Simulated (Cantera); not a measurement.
Feed: 1 mol TiN, 0.1 mol H₂O, 0.38 mol H₂, held at 1373.15 K and 0.00133 bar.

Equilibrium computed with Cantera from the NASA thermochemical tables; the gas is ideal and each condensed phase is pure. Candidate condensed phases: H₂O, Ti, TiN, TiO, TiO₂, Ti₂O₃, Ti₃O₅, Ti₄O₇; 27 gas species. Mutual solubility and eutectic melting of coexisting phases are not modelled. TiN: taken at fixed stoichiometry. Rates play no part.

Base state: H₂ 0.935, N₂ 0.0649, H 8.84e-5, H₂O 7.81e-5 (mole fractions); condensed: TiN(s) + Ti₂O₃(s).

**Question.** What changes in the equilibrium state with this change: temperature from 1373.15 K to 1200 K?

**Answer.** 
```json
[
 {"species": "H₂", "before": "0.935", "after": "0.941"},
 {"species": "N₂", "before": "0.0649", "after": "0.0588"},
 {"species": "H₂O", "before": "7.81e-5", "after": "5.20e-5"},
 {"species": "H", "before": "8.84e-5", "after": "5.24e-6"},
 {"species": "TiN(s), mol", "before": "0.933", "after": "0.940"},
 {"species": "Ti₂O₃(s), mol", "before": "0.0333", "after": "0"},
 {"species": "Ti₃O₅(s), mol", "before": "0", "after": "0.0200"}
]
```

**Question.** What changes in the equilibrium state with this change: TiN replaced by Si₃N₄?

**Answer.** 
```csv
species,before,after
H₂,0.935,0.935
N₂,0.0649,0.0649
H,8.84e-5,8.84e-5
H₂O,7.81e-5,1.52e-9
"TiN(s), mol",0.933,0
"Ti₂O₃(s), mol",0.0333,0
"Si₂N₂O(s), mol",0,0.1000
"Si₃N₄(s), mol",0,0.933
```
Further candidate phases: Si, SiO₂, Si₂N₂O, Si₃N₄.

**Question.** What changes in the equilibrium state with this change: pressure from 0.00133 bar to 0.0100 bar?

**Answer.** 
```tsv
species	before	after
H₂	0.935	0.941
N₂	0.0649	0.0588
H₂O	7.81e-5	0.000147
H	8.84e-5	3.24e-5
TiN(s), mol	0.933	0.940
Ti₂O₃(s), mol	0.0333	0
Ti₃O₅(s), mol	0	0.0200
```
